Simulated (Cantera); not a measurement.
Cantera run, input and output.

```python
import numpy as np
import cantera as ct

gas = ct.Solution("gri30.yaml")


def delay(T, t_max=10):
    gas.TPX = T, 130000, {'C2H4': 1, 'O2': 4.23, 'N2': 15.9}
    reactor = ct.IdealGasConstPressureReactor(gas, clone=False)
    net = ct.ReactorNet([reactor])
    net.rtol, net.atol = 1e-8, 1e-16
    while net.time < t_max:
        t_old, T_old = net.time, reactor.T
        net.step()
        if reactor.T > T + 400:  # ignition: a rise of 400 K
            return t_old + (T + 400 - T_old) / (reactor.T - T_old) * (net.time - t_old)
    return np.nan


taus = []
for T in [1075, 1150, 1225, 1300, 1375, 1450, 1525, 1600, 1675, 1750]:
    taus.append(delay(T))
    print(f"T0 = {T:6g} K   tau = {taus[-1]:.4e} s")
```

Output:

```
T0 =   1075 K   tau = 1.3989e-02 s
T0 =   1150 K   tau = 1.4438e-03 s
T0 =   1225 K   tau = 2.3574e-04 s
T0 =   1300 K   tau = 9.4627e-05 s
T0 =   1375 K   tau = 5.4402e-05 s
T0 =   1450 K   tau = 3.6120e-05 s
T0 =   1525 K   tau = 2.5928e-05 s
T0 =   1600 K   tau = 1.9560e-05 s
T0 =   1675 K   tau = 1.5274e-05 s
T0 =   1750 K   tau = 1.2234e-05 s
```

Computed with Cantera and GRI-Mech 3.0 (53 species, 325 reactions). GRI-Mech 3.0 was tuned for natural gas; its chemistry of ethylene as a main component is partial and can be far from experiment. Where the delays flatten at high temperature, the 400 K rule measures the pace of heat release, not the induction time.
